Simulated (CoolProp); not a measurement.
A single-stage vapour-compression cycle with the fluid: evaporating at 245.15 K (dew point), condensing at 302.15 K (bubble point), superheat 0 K, subcooling 5 K, compressor efficiency 0.7, no pressure losses. The same conditions are run with several fluids, on thermodynamics alone (safety and materials aside).

Values from CoolProp's reference Helmholtz-energy equation of state of each fluid (carbonyl sulfide: Lemmon 2006; CH2F2 (R32): Tillner-Roth 1997; R1234yf: Lemmon 2022; R143a: Lemmon and Jacobsen 2000; cis-2-butene: Lemmon 2005; trans-2-butene: Lemmon 2005).

Rank carbonyl sulfide, CH2F2 (R32), R1234yf, R143a, cis-2-butene, trans-2-butene by cooling COP, highest first.

cis-2-butene (2.55), trans-2-butene (2.53), carbonyl sulfide (2.44), CH2F2 (R32) (2.34), R1234yf (2.27), R143a (2.25)

```csv
fluid,pressure ratio,discharge temperature (K),refrigerating effect (kJ/kg),volumetric capacity (kJ/m³)
carbonyl sulfide,5.54,386.2,227,1800
CH2F2 (R32),6.33,386.0,263,2180
R1234yf,7.06,314.1,112,714
R143a,6.01,327.1,135,1410
cis-2-butene,9.66,340.7,332,233
trans-2-butene,9.16,331.5,315,256
```
